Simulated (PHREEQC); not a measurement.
Part of a PHREEQC output (ion-association model, wateq4f.dat) (species under 1e-09 mol/kgw left out):

```
Initial solution 1.

-----------------------------Solution composition------------------------------

	Elements           Molality       Moles

	Ca                1.710e-03   1.710e-03
	Cl                4.090e-03   4.090e-03
	Fe(3)             9.820e-05   9.820e-05
	K                 1.040e-03   1.040e-03
	Mg                5.570e-03   5.570e-03
	Mn(2)             1.090e-05   1.090e-05
	N(5)              5.140e-04   5.140e-04
	Na                9.150e-02   9.150e-02
	S(6)              5.640e-02   5.640e-02
	Zn                1.130e-04   1.130e-04

----------------------------Description of solution----------------------------

                                       pH  =   2.240
                                       pe  =   8.800
                        Activity of water  =   0.997
                 Ionic strength (mol/kgw)  =   1.397e-01
                       Mass of water (kg)  =   1.000e+00
                 Total alkalinity (eq/kg)  =  -1.664e-02
                       Temperature (°C)  =  25.00
                  Electrical balance (eq)  =   6.680e-03
 Percent error, 100*(Cat-|An|)/(Cat+|An|)  =   3.40
                               Iterations  =   7
                                  Total H  = 1.110289e+02
                                  Total O  = 5.573336e+01

----------------------------Distribution of species----------------------------

                                               Log       Log       Log    mole V
   Species          Molality    Activity  Molality  Activity     Gamma  cm³/mol

   H+              7.088e-03   5.754e-03    -2.149    -2.240    -0.091      0.00
   H2O             5.551e+01   9.973e-01     1.744    -0.001     0.000     18.07
Ca            1.710e-03
   Ca+2            8.995e-04   3.196e-04    -3.046    -3.495    -0.449     (0)
   CaSO4           7.751e-04   8.005e-04    -3.111    -3.097     0.014     (0)
   CaHSO4+         3.536e-05   2.698e-05    -4.451    -4.569    -0.117     (0)
Cl            4.090e-03
   Cl-             4.090e-03   3.023e-03    -2.388    -2.520    -0.131     (0)
   ZnCl+           1.901e-07   1.416e-07    -6.721    -6.849    -0.128     (0)
   FeCl+2          1.079e-07   3.635e-08    -6.967    -7.439    -0.472     (0)
   MnCl+           3.577e-08   2.725e-08    -7.446    -7.565    -0.118     (0)
Fe(3)         9.820e-05
   FeSO4+          7.193e-05   5.480e-05    -4.143    -4.261    -0.118     (0)
   Fe(SO4)2-       1.972e-05   1.505e-05    -4.705    -4.822    -0.117     (0)
   Fe+3            2.600e-06   3.982e-07    -5.585    -6.400    -0.815     (0)
   FeHSO4+2        2.489e-06   8.444e-07    -5.604    -6.073    -0.470     (0)
   FeOH+2          1.322e-06   4.455e-07    -5.879    -6.351    -0.472     (0)
   FeCl+2          1.079e-07   3.635e-08    -6.967    -7.439    -0.472     (0)
   Fe(OH)2+        3.329e-08   2.557e-08    -7.478    -7.592    -0.115     (0)
K             1.040e-03
   K+              9.586e-04   7.086e-04    -3.018    -3.150    -0.131     (0)
   KSO4-           8.138e-05   6.250e-05    -4.089    -4.204    -0.115     (0)
Mg            5.570e-03
   MgSO4           2.873e-03   2.967e-03    -2.542    -2.528     0.014     (0)
   Mg+2            2.697e-03   1.008e-03    -2.569    -2.996    -0.427     (0)
Mn(2)         1.090e-05
   Mn+2            6.081e-06   2.213e-06    -5.216    -5.655    -0.439     (0)
   MnSO4           4.783e-06   4.939e-06    -5.320    -5.306     0.014     (0)
   MnCl+           3.577e-08   2.725e-08    -7.446    -7.565    -0.118     (0)
N(5)          5.140e-04
   NO3-            5.140e-04   3.730e-04    -3.289    -3.428    -0.139     (0)
Na            9.150e-02
   Na+             8.612e-02   6.572e-02    -1.065    -1.182    -0.117     (0)
   NaSO4-          5.384e-03   4.135e-03    -2.269    -2.384    -0.115     (0)
S(6)          5.640e-02
   SO4-2           3.773e-02   1.255e-02    -1.423    -1.901    -0.478     (0)
   HSO4-           9.317e-03   7.023e-03    -2.031    -2.153    -0.123     (0)
   NaSO4-          5.384e-03   4.135e-03    -2.269    -2.384    -0.115     (0)
   MgSO4           2.873e-03   2.967e-03    -2.542    -2.528     0.014     (0)
   CaSO4           7.751e-04   8.005e-04    -3.111    -3.097     0.014     (0)
   KSO4-           8.138e-05   6.250e-05    -4.089    -4.204    -0.115     (0)
   FeSO4+          7.193e-05   5.480e-05    -4.143    -4.261    -0.118     (0)
   ZnSO4           4.959e-05   5.121e-05    -4.305    -4.291     0.014     (0)
   CaHSO4+         3.536e-05   2.698e-05    -4.451    -4.569    -0.117     (0)
   Fe(SO4)2-       1.972e-05   1.505e-05    -4.705    -4.822    -0.117     (0)
   Zn(SO4)2-2      1.540e-05   5.225e-06    -4.812    -5.282    -0.470     (0)
   MnSO4           4.783e-06   4.939e-06    -5.320    -5.306     0.014     (0)
   FeHSO4+2        2.489e-06   8.444e-07    -5.604    -6.073    -0.470     (0)
Zn            1.130e-04
   ZnSO4           4.959e-05   5.121e-05    -4.305    -4.291     0.014     (0)
   Zn+2            4.782e-05   1.740e-05    -4.320    -4.759    -0.439     (0)
   Zn(SO4)2-2      1.540e-05   5.225e-06    -4.812    -5.282    -0.470     (0)
   ZnCl+           1.901e-07   1.416e-07    -6.721    -6.849    -0.128     (0)

------------------------------Saturation indices-------------------------------

  Phase               SI** log IAP   log K(298 K,   1 atm)

  Bianchite        -4.90     -6.67   -1.76  ZnSO4:6H2O
  Birnessite      -22.70     20.90   43.60  MnO2
  Brucite         -15.36      1.48   16.84  Mg(OH)2
  Epsomite         -2.77     -4.91   -2.14  MgSO4:7H2O
  Fe(OH)2.7Cl.3     1.93     -1.11   -3.04  Fe(OH)2.7Cl0.3
  Fe(OH)3(a)       -4.57      0.32    4.89  Fe(OH)3
  Goethite          1.32      0.32   -1.00  FeOOH
  Goslarite        -4.71     -6.67   -1.96  ZnSO4:7H2O
  Gypsum           -0.82     -5.40   -4.58  CaSO4:2H2O
  H2(g)           -22.08    -25.23   -3.15  H2
  H2O(g)           -1.51     -0.00    1.51  H2O
  Halite           -5.28     -3.70    1.58  NaCl
  Hausmannite     -42.48     18.55   61.03  Mn3O4
  Hematite          4.64      0.64   -4.01  Fe2O3
  Jarosite(ss)     -2.65    -12.48   -9.83  (K0.77Na0.03H0.2)Fe3(SO4)2(OH)6
  Jarosite-K       -3.51    -12.72   -9.21  KFe3(SO4)2(OH)6
  Jarosite-Na      -5.47    -10.75   -5.28  NaFe3(SO4)2(OH)6
  JarositeH        -6.42    -11.81   -5.39  (H3O)Fe3(SO4)2(OH)6
  Maghemite        -5.75      0.64    6.39  Fe2O3
  Manganite       -15.48      9.86   25.34  MnOOH
  Mirabilite       -3.16     -4.28   -1.11  Na2SO4:10H2O
  MnCl2:4H2O      -13.41    -10.70    2.71  MnCl2:4H2O
  MnSO4           -10.23     -7.56    2.67  MnSO4
  Nsutite         -21.66     20.90   42.56  MnO2
  O2(g)           -39.03    -41.92   -2.89  O2
  Portlandite     -21.82      0.98   22.80  Ca(OH)2
  Pyrochroite     -16.38     -1.18   15.20  Mn(OH)2
  Pyrolusite      -20.48     20.90   41.38  MnO2
  Thenardite       -4.09     -4.27   -0.18  Na2SO4
  Zincite(c)      -11.42     -0.28   11.14  ZnO
  Zincosite        -9.67     -6.66    3.01  ZnSO4
  Zn(NO3)2:6H2O   -15.06    -11.62    3.44  Zn(NO3)2:6H2O
  Zn(OH)2-a       -12.73     -0.28   12.45  Zn(OH)2
  Zn(OH)2-b       -12.03     -0.28   11.75  Zn(OH)2
  Zn(OH)2-c       -12.48     -0.28   12.20  Zn(OH)2
  Zn(OH)2-e       -11.78     -0.28   11.50  Zn(OH)2
  Zn(OH)2-g       -11.99     -0.28   11.71  Zn(OH)2
  Zn2(OH)2SO4     -14.44     -6.94    7.50  Zn2(OH)2SO4
  Zn2(OH)3Cl      -20.52     -5.32   15.20  Zn2(OH)3Cl
  Zn3O(SO4)2      -32.62    -13.60   19.02  ZnO:2ZnSO4
  Zn4(OH)6SO4     -35.91     -7.51   28.40  Zn4(OH)6SO4
  Zn5(OH)8Cl2     -49.43    -10.93   38.50  Zn5(OH)8Cl2
  ZnCl2           -16.83     -9.80    7.03  ZnCl2
  ZnMetal         -48.12    -22.36   25.76  Zn
  ZnO(a)          -11.59     -0.28   11.31  ZnO
  ZnSO4:H2O        -6.09     -6.66   -0.57  ZnSO4:H2O

**For a gas, SI = log10(fugacity). Fugacity = pressure * phi / 1 atm.
  For ideal gases, phi = 1.
```

### Question
What share of the Mg does its main species hold, and what mean charge does dissolved Mg carry?

### Answer
MgSO4 holds 52 % of the Mg; over all its species the charge per Mg is 0.97.

This is a speciation only: nothing precipitates in the calculation. Examples of supersaturated solids here: Hematite (slow to form), Goethite (slow to form). Others may be too. Complexes and solids missing from the database can't appear. Rows of some solids may be left out of the saturation table.
